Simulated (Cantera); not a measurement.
Source: NASA polynomial tables (part measured, part estimated), evaluated in Cantera. Values are per mole of reaction as written; species without (g) are pure solids or liquids, kept so even where they would boil at 1 bar.

3 OH(g) + Cr₂N → O₃(g) + 2 Cr + NH₃(g)

```tsv
T (K)	ΔH° (kJ)	ΔS° (J/K)	ΔG° (kJ)	log10 K
300	103.3	-137.3	144.5	-25.16
650	94.8	-157.1	196.9	-15.82
750	93.5	-159.0	212.7	-14.81
850	92.4	-160.3	228.7	-14.05
950	?	?	?	?
1050	?	?	?	?
1150	90.2	-162.5	277.2	-12.59
1250	89.8	-162.9	293.4	-12.26
1350	89.6	-163.1	309.7	-11.98
1450	89.7	-163.0	326.0	-11.75
```

Task: What belongs in the gaps?

Result: 
- 950, ΔH° (kJ): 91.5
- 950, ΔS° (J/K): -161.3
- 950, ΔG° (kJ): 244.8
- 950, log10 K: -13.46
- 1050, ΔH° (kJ): 90.8
- 1050, ΔS° (J/K): -162.0
- 1050, ΔG° (kJ): 260.9
- 1050, log10 K: -12.98
